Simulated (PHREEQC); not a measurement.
PHREEQC input (ion-association model, wateq4f.dat):

```
SOLUTION 1
  temp 25
  units mmol/kgw
  pH 7 charge
  S(-2) 33
  Cl 52.4
  Na 0.4
  Mn(2) 26
END
```

Output (species under 1e-10 mol/kgw left out):

```
Initial solution 1.

-----------------------------Solution composition------------------------------

	Elements           Molality       Moles

	Cl                5.240e-02   5.240e-02
	Mn(2)             2.600e-02   2.600e-02
	Na                4.000e-04   4.000e-04
	S(-2)             3.300e-02   3.300e-02

----------------------------Description of solution----------------------------

                                       pH  =   4.194      Charge balance
                                       pe  =   4.000
                        Activity of water  =   0.998
                 Ionic strength (mol/kgw)  =   7.422e-02
                       Mass of water (kg)  =   1.000e+00
                 Total alkalinity (eq/kg)  =  -3.133e-12
                       Temperature (°C)  =  25.00
                  Electrical balance (eq)  =   3.220e-12
 Percent error, 100*(Cat-|An|)/(Cat+|An|)  =   0.00
                               Iterations  =   8
                                  Total H  = 1.110784e+02
                                  Total O  = 5.550622e+01

----------------------------Distribution of species----------------------------

                                               Log       Log       Log    mole V
   Species          Molality    Activity  Molality  Activity     Gamma  cm³/mol

   H+              7.639e-05   6.398e-05    -4.117    -4.194    -0.077      0.00
   OH-             1.993e-10   1.562e-10    -9.701    -9.806    -0.106     (0)
   H2O             5.551e+01   9.981e-01     1.744    -0.001     0.000     18.07
Cl            5.240e-02
   Cl-             5.026e-02   3.949e-02    -1.299    -1.403    -0.105     (0)
   MnCl+           2.085e-03   1.671e-03    -2.681    -2.777    -0.096     (0)
   MnCl2           2.832e-05   2.881e-05    -4.548    -4.540     0.007     (0)
   MnCl3-          3.909e-07   3.134e-07    -6.408    -6.504    -0.096     (0)
Mn(2)         2.600e-02
   Mn+2            2.389e-02   1.039e-02    -1.622    -1.983    -0.362     (0)
   MnCl+           2.085e-03   1.671e-03    -2.681    -2.777    -0.096     (0)
   MnCl2           2.832e-05   2.881e-05    -4.548    -4.540     0.007     (0)
   MnCl3-          3.909e-07   3.134e-07    -6.408    -6.504    -0.096     (0)
   MnOH+           5.196e-09   4.165e-09    -8.284    -8.380    -0.096     (0)
Na            4.000e-04
   Na+             4.000e-04   3.201e-04    -3.398    -3.495    -0.097     (0)
S(-2)         3.300e-02
   H2S             3.292e-02   3.349e-02    -1.482    -1.475     0.007     (0)
   HS-             7.638e-05   5.987e-05    -4.117    -4.223    -0.106     (0)

------------------------------Saturation indices-------------------------------

  Phase               SI** log IAP   log K(298 K,   1 atm)

  Birnessite      -20.81     22.79   43.60  MnO2
  H2(g)           -16.39    -19.54   -3.15  H2
  H2O(g)           -1.51     -0.00    1.51  H2O
  H2S(g)           -0.48     -1.48   -1.00  H2S
  Halite           -6.48     -4.90    1.58  NaCl
  Hausmannite     -25.43     35.60   61.03  Mn3O4
  Manganite       -10.74     14.60   25.34  MnOOH
  MnCl2:4H2O       -7.50     -4.79    2.71  MnCl2:4H2O
  MnS(Green)       -5.81     -2.01    3.80  MnS
  Nsutite         -19.77     22.79   42.56  MnO2
  O2(g)           -50.41    -53.31   -2.89  O2
  Pyrochroite      -8.80      6.40   15.20  Mn(OH)2
  Pyrolusite      -18.59     22.79   41.38  MnO2
  Sulfur           10.08     -4.95  -15.03  S

**For a gas, SI = log10(fugacity). Fugacity = pressure * phi / 1 atm.
  For ideal gases, phi = 1.
```

Precipitation was switched off in this run. Species that the database lacks are ignored. The polysulfide entries of wateq4f.dat were taken out for this run. Rows of some solids may be left out of the saturation table. The pe isn't typed and stays at its default of 4, so the indices of metals, sulfur and redox gases mean little.
